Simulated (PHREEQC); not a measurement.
Predominance of Cd at 25 °C: total Cd 1e-05 mol/kgw, S(6) 0.0056, in an inert sodium salt; pH is set by adding NaOH or an inert acid, and the ionic strength runs from 0.027 to 0.17 mol/kgw over the map. No CO2 enters from the air. The second axis is pe, inside the stability field of water, with full redox equilibrium. Solids allowed: Cd(OH)2, Greenockite, CdMetal. Others were left out.  Each point names the form that holds most of the Cd.

Model: ion-association model, wateq4f.dat, run in PHREEQC.

Question: Which form predominates at each of these points? (1) pH 1, pe 15.5 (Eh 0.92 V); (2) pH 11, pe 6.5 (Eh 0.38 V); (3) pH 1, pe 11 (Eh 0.65 V); (4) pH 13, pe -4 (Eh -0.24 V); (5) pH 8, pe -5.5 (Eh -0.33 V); (6) pH 13, pe -11.5 (Eh -0.68 V).

Answer: (1) Cd+2; (2) Cd(OH)2 (solid); (3) Cd+2; (4) Cd(OH)2 (solid); (5) Greenockite (solid); (6) Greenockite (solid).

Phases and species missing from the database can't appear, and slow reactions may keep a real system off this map.
